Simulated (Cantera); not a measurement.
A perfectly stirred reactor is fed with C₂H₆ : O₂ : N₂ = 1 : 3.54 : 13.3 (molar parts), at 1.18 atm; it is adiabatic with a 325 K inlet, and is followed from long to short residence time, starting on the burning branch (τ in s: 0.34, 0.14, 0.057, 0.023, 0.0094, 0.0038, 0.0016, 0.00064, 0.00026, 0.00011, 4.3e-05, 1.8e-05, 7.2e-06).

Computed with Cantera and GRI-Mech 3.0 (53 species, 325 reactions).

Predict: blow-out, bracketed by the residence times tried; x(C₂H₆) at τ = 0.340 s; x(O₂) at τ = 0.340 s; x(C₂H₄) at τ = 0.340 s; x(O) at τ = 0.340 s; x(CH₃) at τ = 0.340 s; x(C₂H₆) at τ = 1.60 ms; x(O₂) at τ = 1.60 ms; x(C₂H₄) at τ = 1.60 ms; x(O) at τ = 1.60 ms; x(CH₃) at τ = 1.60 ms.


```json
{
  "blow_out_bracketed_by_the_residence_times_tried": "burning at 0.110 ms, out at 43.0 µs",
  "x(C₂H₆) at τ = 0.340 s": "5.57e-8",
  "x(O₂) at τ = 0.340 s": "0.00737",
  "x(C₂H₄) at τ = 0.340 s": "1.36e-7",
  "x(O) at τ = 0.340 s": "0.000358",
  "x(CH₃) at τ = 0.340 s": "4.10e-7",
  "x(C₂H₆) at τ = 1.60 ms": "8.69e-6",
  "x(O₂) at τ = 1.60 ms": "0.0174",
  "x(C₂H₄) at τ = 1.60 ms": "9.95e-6",
  "x(O) at τ = 1.60 ms": "0.00224",
  "x(CH₃) at τ = 1.60 ms": "1.81e-5"
}
```
